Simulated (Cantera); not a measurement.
A Cantera script and its output.

```python
import numpy as np
import cantera as ct

gas = ct.Solution("gri30.yaml")
gas.TPX = 398, 101325, {'C2H6': 0.76, 'O2': 3.72, 'N2': 14}
flame = ct.FreeFlame(gas, width=0.04)
flame.set_refine_criteria(ratio=3, slope=0.08, curve=0.16)
flame.transport_model = "mixture-averaged"
flame.solve(loglevel=0, auto=True)
z, T = flame.grid, flame.T
thick = (T[-1] - T[0]) / np.gradient(T, z).max()
show = ['C2H6', 'O2', 'H2O2', 'CO2', 'H2', 'C2H4']
print(f"laminar burning velocity  {flame.velocity[0] * 100:.3f} cm/s")
print(f"burnt temperature         {T[-1]:.1f} K")
print(f"thermal thickness         {thick * 1e3:.4f} mm")
print(f"grid points               {len(z)}")
z0 = z[flame.heat_release_rate.argmax()]
print(f"{'z/mm':>9s}{'T/K':>9s}{'u/(m/s)':>9s}" + "".join(f"{s:>11s}" for s in show))
rows = []
for k in (-3, -2, -1.5, -1, -0.5, -0.25, 0, 0.25, 0.5, 1, 2, 4, 8):
    zz = z0 + k * thick
    rows.append([k * thick, np.interp(zz, z, T), np.interp(zz, z, flame.velocity),
                 *(np.interp(zz, z, flame.X[gas.species_index(s)]) for s in show)])
    print(f"{rows[-1][0] * 1e3:9.3f}{rows[-1][1]:9.1f}{rows[-1][2]:9.3f}" + "".join(f"{x:11.3e}" for x in rows[-1][3:]))
```

Result:

```
laminar burning velocity  42.573 cm/s
burnt temperature         1980.8 K
thermal thickness         0.4460 mm
grid points               136
     z/mm      T/K  u/(m/s)       C2H6         O2       H2O2        CO2         H2       C2H4
   -1.338    398.4    0.426  4.110e-02  2.012e-01  1.648e-07  8.300e-07  5.144e-04  3.802e-07
   -0.892    400.7    0.429  4.106e-02  2.009e-01  1.318e-06  9.100e-06  1.241e-03  4.039e-06
   -0.669    410.0    0.440  4.093e-02  2.000e-01  6.167e-06  5.785e-05  2.124e-03  2.491e-05
   -0.446    474.4    0.511  3.980e-02  1.944e-01  3.962e-05  6.289e-04  3.787e-03  2.579e-04
   -0.223    820.1    0.898  2.908e-02  1.635e-01  1.553e-04  6.260e-03  6.277e-03  2.324e-03
   -0.112   1177.1    1.305  1.370e-02  1.295e-01  1.233e-04  1.522e-02  7.489e-03  3.909e-03
    0.000   1527.5    1.710  1.080e-03  9.213e-02  5.566e-06  2.990e-02  7.154e-03  1.769e-03
    0.112   1665.3    1.860  2.927e-06  7.271e-02  6.116e-07  4.528e-02  4.591e-03  6.587e-05
    0.223   1721.0    1.914  3.520e-09  6.591e-02  5.181e-07  5.604e-02  3.466e-03  1.013e-06
    0.446   1792.9    1.982  3.072e-14  6.094e-02  3.796e-07  6.672e-02  2.916e-03  4.172e-10
    0.892   1869.0    2.057  1.076e-21  5.794e-02  2.423e-07  7.315e-02  2.074e-03  4.497e-16
    1.784   1927.8    2.114  4.697e-29  5.637e-02  1.440e-07  7.663e-02  1.091e-03  5.540e-23
    3.568   1961.5    2.147 -7.526e-32  5.566e-02  8.478e-08  7.878e-02  4.677e-04  3.560e-29
```

Computed with Cantera and GRI-Mech 3.0 (53 species, 325 reactions). Burning velocities carry a grid error of a few per cent, more on coarse grids.
